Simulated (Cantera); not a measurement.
Input (Python, Cantera) and output of one run.

```python
import numpy as np
import cantera as ct

gas_names = """
    C CN CO CO2 C2 CCN CNC C2N2 C2O C3 C3O2 C4 C4N2 C5 N NCO NO NO2 NO3 N2 N2O O O2 O3 Si SiC SiC2 SiN
    SiO SiO2 Si2 Si2C Si2N Si3
""".split()
cond_names = """
    C(gr) Si(cr) Si(L) SiC(b) SiO2(Lqz) SiO2(hqz) SiO2(L) Si2N2O(s) Si3N4(a)
""".split()


# ... load() reads the species with a 1 bar reference pressure and builds the phases ...
atoms = {
    'SiC': {'Si': 1, 'C': 1},
    'CO2': {'C': 1, 'O': 2},
    'N2': {'N': 2},
}
top_T = {'C(gr)': 4500, 'SiC(b)': 3050, 'Si2N2O(s)': 2100, 'Si3N4(a)': 2400}  # K; cautious upper limits of use, not melting points


# ... equilibrate(T, P, feed) seeds the gas with the atoms and calls Mixture.equilibrate('TP', solver="vcs", rtol=1e-11, max_steps=5000) ...
results = []
feed = {'SiC': 1, 'CO2': 0.29, 'N2': 590}  # mol
P = 13332.2  # Pa
for T in [1600, 1625, 1650, 1675, 1700, 1725, 1750, 1775, 1800, 1825, 1850]:
    mix = equilibrate(T, P, feed)
    results.append((T, P, feed, dict(zip(mix.species_names, mix.species_moles))))

top = {s: max(r[3][s] / sum(r[3][g] for g in gas_names) for r in results) for s in gas_names}
cols = sorted((s for s in top if top[s] > 0.0001), key=lambda s: -top[s])[:9]
seen = [c for c in cond_names if any(r[3].get(c, 0) > 1e-12 for r in results)]
print("log10 of partial pressures in bar; condensed amounts in mol")
print(f"{'T/K':>10s}" + "".join(f"{s[:9]:>10s}" for s in cols + seen))
for T, P, feed, n in results:
    ng = sum(n[g] for g in gas_names)
    print(f"{T:10.4g}" + "".join(f"{np.log10(max(n[s] / ng * P / 1e5, 1e-99)):10.3f}" for s in cols)
          + "".join(f"{n.get(c, 0):10.4g}" for c in seen))
```

Result:

```
log10 of partial pressures in bar; condensed amounts in mol
       T/K        N2        CO       SiO    SiC(b)  Si3N4(a)
      1600    -0.876    -3.886    -5.999    0.7144    0.0937
      1625    -0.876    -3.888    -5.789    0.7172   0.09187
      1650    -0.876    -3.891    -5.588    0.7214   0.08903
      1675    -0.876    -3.896    -5.394    0.7279   0.08473
      1700    -0.876    -3.904    -5.209    0.7373   0.07837
      1725    -0.876    -3.915    -5.034     0.751   0.06922
      1750    -0.876    -3.930    -4.868      0.77   0.05642
      1775    -0.876    -3.952    -4.714    0.7955   0.03918
      1800    -0.876    -3.982    -4.574    0.8282   0.01689
      1825    -0.876    -4.005    -4.493    0.8524         0
      1850    -0.876    -4.004    -4.497    0.8511         0
```

Cantera equilibrium calculation (NASA polynomials, part measured and part estimated; ideal gas, pure solids and liquids). Mutual solubility and eutectic melting of coexisting phases are not modelled.
